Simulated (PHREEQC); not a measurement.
Part of a PHREEQC output (ion-association model, wateq4f.dat) (species under 1e-09 mol/kgw left out):

```
Initial solution 1.

-----------------------------Solution composition------------------------------

	Elements           Molality       Moles

	As(3)             4.400e-03   4.400e-03
	Ca                1.800e-02   1.800e-02
	Cl                3.600e-02   3.600e-02
	N(-3)             6.300e-05   6.300e-05
	Na                4.400e-03   4.400e-03

----------------------------Description of solution----------------------------

                                       pH  =  10.040      Charge balance
                                       pe  =   4.000
                        Activity of water  =   0.999
                 Ionic strength (mol/kgw)  =   5.837e-02
                       Mass of water (kg)  =   1.000e+00
                 Total alkalinity (eq/kg)  =   4.463e-03
                       Temperature (°C)  =  35.00
                  Electrical balance (eq)  =   1.551e-15
 Percent error, 100*(Cat-|An|)/(Cat+|An|)  =   0.00
                               Iterations  =   7
                                  Total H  = 1.110220e+02
                                  Total O  = 5.551972e+01

----------------------------Distribution of species----------------------------

                                               Log       Log       Log    mole V
   Species          Molality    Activity  Molality  Activity     Gamma  cm³/mol

   OH-             2.820e-04   2.250e-04    -3.550    -3.648    -0.098     (0)
   H2O             5.551e+01   9.989e-01     1.744    -0.000     0.000     18.12
As(3)         4.400e-03
   H2AsO3-         4.105e-03   3.322e-03    -2.387    -2.479    -0.092     (0)
   H3AsO3          2.943e-04   2.983e-04    -3.531    -3.525     0.006     (0)
   HAsO3-2         2.574e-07   1.103e-07    -6.589    -6.957    -0.368     (0)
Ca            1.800e-02
   Ca+2            1.798e-02   8.049e-03    -1.745    -2.094    -0.349     (0)
   CaOH+           1.780e-05   1.464e-05    -4.750    -4.835    -0.085     (0)
Cl            3.600e-02
   Cl-             3.600e-02   2.878e-02    -1.444    -1.541    -0.097     (0)
N(-3)         6.300e-05
   NH3             5.728e-05   5.728e-05    -4.242    -4.242     0.000     (0)
   NH4+            5.722e-06   4.631e-06    -5.242    -5.334    -0.092     (0)
Na            4.400e-03
   Na+             4.400e-03   3.571e-03    -2.357    -2.447    -0.091     (0)

------------------------------Saturation indices-------------------------------

  Phase               SI** log IAP   log K(308 K,   1 atm)

  Arsenolite       -5.84     -7.05   -1.21  As2O3
  As_native       -33.77    -45.64  -11.88  As
  Claudetite       -5.87     -7.05   -1.18  As2O3
  H2(g)           -28.08    -31.27   -3.19  H2
  H2O(g)           -1.26     -0.00    1.26  H2O
  Halite           -5.59     -3.99    1.60  NaCl
  NH3(g)           -5.82     -4.24    1.58  NH3
  O2(g)           -23.76    -26.71   -2.96  O2
  Portlandite      -4.08     17.99   22.06  Ca(OH)2

**For a gas, SI = log10(fugacity). Fugacity = pressure * phi / 1 atm.
  For ideal gases, phi = 1.
```

**Question.** What share of the As does its main species hold, and what mean charge does dissolved As carry?

**Answer.** H2AsO3- holds 93 % of the As; over all its species the charge per As is -0.93.

No solid was allowed to form. Rows of some solids may be left out of the saturation table. The pe isn't typed and stays at its default of 4, so the indices of metals, sulfur and redox gases mean little. Solids whose constants lack an enthalpy keep their 25 °C log K in the table.
